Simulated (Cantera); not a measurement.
Adiabatic ignition

An adiabatic, constant-volume homogeneous reactor starts with 3.04 % C₂H₄, 20.3 % O₂, 76.4 % N₂, 0.271 % H₂, equivalence ratio 0.46, at 1450 K and 10.0 bar.

Model: GRI-Mech 3.0 (53 species, 325 reactions), integrated in Cantera. GRI-Mech 3.0 was tuned for natural gas; its chemistry of ethylene as a main component is partial and can be far from experiment.

| t (s) | T (K) | P (bar) | x C₂H₄ | x O₂ | x CH₂CO | x CH₄ | x NO | x NO₂ | x N₂O |
|---|---|---|---|---|---|---|---|---|---|
| 3.00e-6 | 1450 | 10.0 | 0.0304 | 0.203 | 2.20e-6 | 7.97e-8 | <1e-12 | <1e-12 | 1.24e-11 |
| 6.83e-6 | 1503 | 10.4 | 0.0254 | 0.196 | 0.00178 | 0.000165 | 1.46e-9 | 4.69e-11 | 8.68e-9 |
| 1.55e-5 | 2668 | 18.5 | <1e-12 | 0.109 | <1e-12 | <1e-12 | 0.000236 | 6.43e-7 | 5.03e-6 |
| 3.54e-5 | 2695 | 18.7 | <1e-12 | 0.108 | <1e-12 | <1e-12 | 0.000883 | 2.01e-6 | 4.66e-6 |
| 8.05e-5 | 2692 | 18.6 | <1e-12 | 0.108 | <1e-12 | <1e-12 | 0.00227 | 5.16e-6 | 4.64e-6 |
| 0.000183 | 2686 | 18.6 | <1e-12 | 0.106 | <1e-12 | <1e-12 | 0.00505 | 1.15e-5 | 4.61e-6 |
| 0.000417 | 2675 | 18.5 | <1e-12 | 0.104 | <1e-12 | <1e-12 | 0.00984 | 2.23e-5 | 4.59e-6 |
| 0.000949 | 2663 | 18.4 | <1e-12 | 0.101 | <1e-12 | <1e-12 | 0.0157 | 3.53e-5 | 4.60e-6 |
| 0.00216 | 2655 | 18.4 | <1e-12 | 0.0994 | <1e-12 | <1e-12 | 0.0193 | 4.34e-5 | 4.64e-6 |
| 0.00491 | 2653 | 18.4 | <1e-12 | 0.0991 | <1e-12 | <1e-12 | 0.0199 | 4.48e-5 | 4.65e-6 |
| 0.0112 | 2653 | 18.4 | <1e-12 | 0.0991 | <1e-12 | <1e-12 | 0.0199 | 4.48e-5 | 4.65e-6 |
| 0.0255 | 2653 | 18.4 | <1e-12 | 0.0991 | <1e-12 | <1e-12 | 0.0199 | 4.48e-5 | 4.65e-6 |
| 0.0579 | 2653 | 18.4 | <1e-12 | 0.0991 | <1e-12 | <1e-12 | 0.0199 | 4.48e-5 | 4.65e-6 |
| 0.132 | 2653 | 18.4 | <1e-12 | 0.0991 | <1e-12 | <1e-12 | 0.0199 | 4.48e-5 | 4.65e-6 |
| 0.300 | 2653 | 18.4 | <1e-12 | 0.0991 | <1e-12 | <1e-12 | 0.0199 | 4.48e-5 | 4.65e-6 |
x: mole fraction; the columns are a selection and need not sum to one.

- time of steepest temperature rise: 8.43 µs
- temperature at 0.300 s: 2653 K
- equilibrium temperature: 2653 K
- x(C₂H₄) at 0.300 s: <1e-12 (gas-phase equilibrium <1e-12)
- x(O₂) at 0.300 s: 0.0991 (gas-phase equilibrium 0.0991)
- x(CH₂CO) at 0.300 s: <1e-12 (gas-phase equilibrium <1e-12)
